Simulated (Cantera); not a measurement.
What does this Cantera script print?

```python
import numpy as np
import cantera as ct

gas = ct.Solution("gri30.yaml")
gas.TPX = 1598, 1300000, {'CH4': 1, 'C2H6': 0.3, 'O2': 3.47, 'N2': 13, 'H2O': 0.36}
reactor = ct.IdealGasConstPressureReactor(gas, energy="on", clone=False)
net = ct.ReactorNet([reactor])
net.rtol, net.atol = 1e-08, 1e-16
show = ['CH4', 'C2H6', 'O2', 'HO2', 'H2O2', 'CH2O', 'NO2']
times = np.geomspace(4e-06, 1, 16)

steps = ct.SolutionArray(gas, extra=["t"])
rows = []
print(f"{'t/s':>10s}{'T/K':>9s}{'P/Pa':>11s}" + "".join(f"{s:>11s}" for s in show))
for t in times:
    while net.time < t:
        t_next = net.step()
        steps.append(gas.state, t=t_next)
    rows.append([np.interp(t, steps.t, y) for y in (steps.T, steps.P, *steps(*show).X.T)])
    print(f"{t:10.3e}{rows[-1][0]:9.1f}{rows[-1][1]:11.4g}" + "".join(f"{x:11.3e}" for x in rows[-1][2:]))
rate = np.gradient(steps.T, steps.t)
print("integrator steps:", len(steps.t))
if steps.T.max() > steps.T[0] + 200:
    print(f"time of steepest temperature rise: {steps.t[rate.argmax()]:.4e} s")
gas.TPX = 1598, 1300000, {'CH4': 1, 'C2H6': 0.3, 'O2': 3.47, 'N2': 13, 'H2O': 0.36}
gas.equilibrate("HP")
print(f"equilibrium (HP): T = {gas.T:.1f} K  " + "  ".join(f"{s} {gas[s].X[0]:.3e}" for s in show))
```

Result:

```
       t/s      T/K       P/Pa        CH4       C2H6         O2        HO2       H2O2       CH2O        NO2
 4.000e-06   1601.3    1.3e+06  5.373e-02  1.447e-02  1.892e-01  2.597e-04  2.186e-05  8.801e-04  8.649e-13
 9.161e-06   1712.0    1.3e+06  4.070e-02  4.981e-03  1.685e-01  6.356e-04  5.865e-05  4.254e-03  1.320e-10
 2.098e-05   2899.4    1.3e+06  8.428e-15  5.052e-28  3.194e-02  2.039e-05  1.478e-06  9.673e-10  6.268e-07
 4.804e-05   2901.9    1.3e+06  8.521e-15  4.952e-28  3.081e-02  1.980e-05  1.469e-06  9.477e-10  2.373e-06
 1.100e-04   2896.2    1.3e+06  8.854e-15  5.294e-28  2.920e-02  1.882e-05  1.419e-06  9.575e-10  5.446e-06
 2.520e-04   2889.1    1.3e+06  9.299e-15  5.764e-28  2.725e-02  1.763e-05  1.357e-06  9.715e-10  9.010e-06
 5.771e-04   2885.3    1.3e+06  9.547e-15  6.032e-28  2.625e-02  1.703e-05  1.325e-06  9.795e-10  1.075e-05
 1.322e-03   2884.9    1.3e+06  9.572e-15  6.060e-28  2.615e-02  1.697e-05  1.322e-06  9.803e-10  1.092e-05
 3.027e-03   2884.9    1.3e+06  9.573e-15  6.060e-28  2.615e-02  1.697e-05  1.322e-06  9.803e-10  1.092e-05
 6.931e-03   2884.9    1.3e+06  9.573e-15  6.060e-28  2.615e-02  1.697e-05  1.322e-06  9.803e-10  1.092e-05
 1.587e-02   2884.9    1.3e+06  9.573e-15  6.060e-28  2.615e-02  1.697e-05  1.322e-06  9.803e-10  1.092e-05
 3.635e-02   2884.9    1.3e+06  9.573e-15  6.060e-28  2.615e-02  1.697e-05  1.322e-06  9.803e-10  1.092e-05
 8.326e-02   2884.9    1.3e+06  9.573e-15  6.060e-28  2.615e-02  1.697e-05  1.322e-06  9.803e-10  1.092e-05
 1.907e-01   2884.9    1.3e+06  9.573e-15  6.060e-28  2.615e-02  1.697e-05  1.322e-06  9.803e-10  1.092e-05
 4.367e-01   2884.9    1.3e+06  9.573e-15  6.060e-28  2.615e-02  1.697e-05  1.322e-06  9.803e-10  1.092e-05
 1.000e+00   2884.9    1.3e+06  9.573e-15  6.060e-28  2.615e-02  1.697e-05  1.322e-06  9.803e-10  1.092e-05
integrator steps: 1766
time of steepest temperature rise: 1.1957e-05 s
equilibrium (HP): T = 2884.9 K  CH4 1.239e-14  C2H6 9.432e-28  O2 2.615e-02  HO2 1.697e-05  H2O2 1.322e-06  CH2O 9.803e-10  NO2 1.092e-05
```

Cantera simulation using GRI-Mech 3.0 (53 species, 325 reactions); the numbers are that mechanism's predictions, not measurements. The pressure lies above the range GRI-Mech 3.0 was tuned for (to about 10 atm).
